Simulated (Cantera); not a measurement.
## Premixed flame

A freely propagating, adiabatic, planar premixed flame of 6.28 % C2H4, 19.6 % O2, 74.1 % N2, equivalence ratio 0.96, unburnt at 625 K and 0.158 atm; mixture-averaged transport, grid criteria slope 0.08 and curve 0.16, no radiation.

Model: GRI-Mech 3.0 (53 species, 325 reactions), integrated in Cantera. GRI-Mech 3.0 was tuned for natural gas; its chemistry of ethylene as a main component is partial and can be far from experiment. Burning velocities carry a grid error of a few per cent, more on coarse grids.

| z (mm) | T (K) | u (m/s) | x C2H4 | x O2 | x O | x CO2 | x H2O | x C2H6 |
|---|---|---|---|---|---|---|---|---|
| -4.20 | 625 | 3.21 | 0.0628 | 0.196 | <1e-8 | <1e-8 | 5.84e-7 | <1e-8 |
| -2.80 | 625 | 3.21 | 0.0628 | 0.196 | <1e-8 | 3.32e-8 | 1.07e-5 | <1e-8 |
| -2.10 | 626 | 3.22 | 0.0627 | 0.196 | <1e-8 | 4.07e-7 | 7.36e-5 | 1.10e-7 |
| -1.40 | 633 | 3.26 | 0.0624 | 0.195 | 2.59e-7 | 1.26e-5 | 0.000886 | 3.68e-6 |
| -0.700 | 846 | 4.43 | 0.0538 | 0.176 | 2.73e-5 | 0.00116 | 0.0170 | 0.000188 |
| -0.350 | 1234 | 6.59 | 0.0336 | 0.140 | 0.000322 | 0.00537 | 0.0443 | 0.000156 |
| 0 | 1638 | 8.92 | 0.00984 | 0.0955 | 0.00170 | 0.0135 | 0.0727 | 2.01e-5 |
| 0.350 | 1856 | 10.2 | 0.00102 | 0.0653 | 0.00517 | 0.0237 | 0.0891 | 3.90e-7 |
| 0.700 | 1913 | 10.5 | 4.19e-5 | 0.0509 | 0.00907 | 0.0338 | 0.0946 | <1e-8 |
| 1.40 | 1937 | 10.6 | 3.57e-8 | 0.0413 | 0.0120 | 0.0491 | 0.0937 | <1e-8 |
| 2.80 | 1960 | 10.7 | <1e-8 | 0.0365 | 0.0129 | 0.0625 | 0.0899 | <1e-8 |
| 5.60 | 1986 | 10.8 | <1e-8 | 0.0346 | 0.0127 | 0.0679 | 0.0892 | <1e-8 |
| 11.2 | 2023 | 11.0 | <1e-8 | 0.0336 | 0.0118 | 0.0695 | 0.0908 | <1e-8 |
x: mole fraction of selected species; z is measured from the peak of heat release.

The laminar burning velocity comes out as 321 cm/s and the thermal thickness comes out as 1.40 mm. The peak x(O) comes out as 0.0129 and the peak x(C2H6) is 0.000219. The grid points comes out as 174.
